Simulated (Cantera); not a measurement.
Input (Python, Cantera) and output of one run.

```python
import numpy as np
import cantera as ct

gas_names = """
    C CF CF2 CF3 CF4 CH CHF3 CH2 CH2F2 CH3 CH3F CH4 C2 C2F2 C2F4 C2H C2HF C2H2,acetylene C2H2,vinylidene
    C2H3,vinyl C2H4 C2H5 C2H6 C3 C3H3,propargyl C3H4,allene C3H4,propyne C3H4,cyclo- C3H5,allyl
    C3H6,propylene C3H6,cyclo- C3H7,n-propyl C3H7,i-propyl C3H8 C4 C4H2 C4H4,1,3-cyclo- C4H6,butadiene
    C4H6,2-butyne C4H6,cyclo- C4H8,1-butene C4H8,cis2-buten C4H8,tr2-butene C4H8,isobutene C4H8,cyclo-
    C4H9,n-butyl C4H9,i-butyl C4H9,s-butyl C4H9,t-butyl C4H10,isobutane C4H10,n-butane C5 C5H6,1,3cyclo-
    C5H8,cyclo- C5H10,1-pentene C5H10,cyclo- C5H11,pentyl C5H11,t-pentyl C5H12,n-pentane C5H12,i-pentane
    CH3C(CH3)2CH3 C6H2 C6H5,phenyl C6H6 C6H10,cyclo- C6H12,1-hexene C6H12,cyclo- C6H13,n-hexyl
    C7H7,benzyl C7H8 C7H14,1-heptene C7H15,n-heptyl C7H16,n-heptane C8H8,styrene C8H10,ethylbenz
    C8H16,1-octene C8H17,n-octyl C8H18,isooctane C8H18,n-octane C9H19,n-nonyl C10H8,naphthale
    C10H21,n-decyl C12H9,o-bipheny C12H10,bipheny F F2 H HF H2 H2F2 H3F3 H4F4 H5F5 H6F6 H7F7
""".split()
cond_names = """
    C(gr) C6H6(L) C7H8(L) C8H18(L),n-octa
""".split()


def load(file, names, dense=False):
    # The tables refer to 1 bar. Condensed volumes are neglected.
    table = {s.name: s for s in ct.Species.list_from_file(file)}
    out = []
    for n in names:
        d = dict(table[n].input_data)
        d["thermo"] = dict(d["thermo"], **{"reference-pressure": 1e5})
        if dense:
            d["equation-of-state"] = {"model": "constant-volume", "density": "1e6 g/cm^3"}
        out.append(ct.Species.from_dict(d))
    return out


gas = ct.Solution(thermo="ideal-gas", species=load("nasa_gas.yaml", gas_names))
cond = {s.name: ct.Solution(thermo="fixed-stoichiometry", species=[s], name=s.name)
        for s in load("nasa_condensed.yaml", cond_names, dense=True)}
atoms = {
    'CHF3': {'C': 1, 'H': 1, 'F': 3},
    'H2': {'H': 2},
}
top_T = {'C(gr)': 4500}  # K; cautious upper limits of use, not melting points


def equilibrate(T, P, feed):
    n = {}
    for name, mol in feed.items():
        for a, k in atoms[name].items():
            n[a] = n.get(a, 0.0) + k * mol
    gas.TPX = T, P, n
    mass = sum(n.values()) * gas.mean_molecular_weight
    gas.equilibrate("TP")
    valid = [c for c in cond.values() if c.min_temp <= T <= top_T.get(c.name, c.max_temp)]
    mix = ct.Mixture([(gas, mass / gas.mean_molecular_weight)] + [(c, 0.0) for c in valid])
    mix.T, mix.P = T, P
    mix.equilibrate("TP", solver="vcs", rtol=1e-11, max_steps=5000)
    return mix


results = []
feed = {'CHF3': 1, 'H2': 0.071}  # mol
P = 13332.2  # Pa
for T in [2075, 2150, 2225, 2300, 2375, 2450, 2525, 2600]:
    mix = equilibrate(T, P, feed)
    results.append((T, P, feed, dict(zip(mix.species_names, mix.species_moles))))
    x = sorted(zip(gas.X, gas.species_names), reverse=True)
    print(f"T = {T:g} K  P = {P:g} Pa  gas = {mix.phase_moles(0):.4g} mol")
    print("   x: " + "  ".join(f"{s} {v:.3e}" for v, s in x if v > 0.001))
    print("   condensed (mol): " + ("  ".join(f"{mix.phase(i).name} {mix.phase_moles(i):.4g}"
          for i in range(1, mix.n_phases) if mix.phase_moles(i) > 1e-12) or "none"))
```

Result:

```
T = 2075 K  P = 13332.2 Pa  gas = 1.64 mol
   x: HF 6.963e-01  CF4 2.649e-01  CF2 2.857e-02  F 7.317e-03  CF3 2.891e-03
   condensed (mol): C(gr) 0.5138
T = 2150 K  P = 13332.2 Pa  gas = 1.666 mol
   x: HF 6.856e-01  CF4 2.481e-01  CF2 4.816e-02  F 1.367e-02  CF3 4.331e-03
   condensed (mol): C(gr) 0.4991
T = 2225 K  P = 13332.2 Pa  gas = 1.706 mol
   x: HF 6.695e-01  CF4 2.233e-01  CF2 7.658e-02  F 2.421e-02  CF3 6.106e-03
   condensed (mol): C(gr) 0.4775
T = 2300 K  P = 13332.2 Pa  gas = 1.766 mol
   x: HF 6.468e-01  CF4 1.896e-01  CF2 1.142e-01  F 4.065e-02  CF3 8.011e-03
   condensed (mol): C(gr) 0.4481
T = 2375 K  P = 13332.2 Pa  gas = 1.849 mol
   x: HF 6.176e-01  CF2 1.584e-01  CF4 1.483e-01  F 6.456e-02  CF3 9.634e-03  CF 1.404e-03
   condensed (mol): C(gr) 0.4124
T = 2450 K  P = 13332.2 Pa  gas = 1.955 mol
   x: HF 5.842e-01  CF2 2.021e-01  CF4 1.039e-01  F 9.660e-02  CF3 1.042e-02  CF 2.696e-03
   condensed (mol): C(gr) 0.376
T = 2525 K  P = 13332.2 Pa  gas = 2.074 mol
   x: HF 5.505e-01  CF2 2.351e-01  F 1.358e-01  CF4 6.373e-02  CF3 9.996e-03  CF 4.785e-03
   condensed (mol): C(gr) 0.3493
T = 2600 K  P = 13332.2 Pa  gas = 2.193 mol
   x: HF 5.207e-01  CF2 2.492e-01  F 1.795e-01  CF4 3.403e-02  CF3 8.476e-03  CF 7.875e-03
   condensed (mol): C(gr) 0.3428
```

Method: chemical equilibrium by Gibbs-energy minimisation in Cantera with the NASA 1993 tables (ideal gas, pure condensed phases). The tables' values for C2F4 are old estimates; treat these amounts as uncertain. Gases not in the tables: C2F6 and larger saturated fluorocarbons.
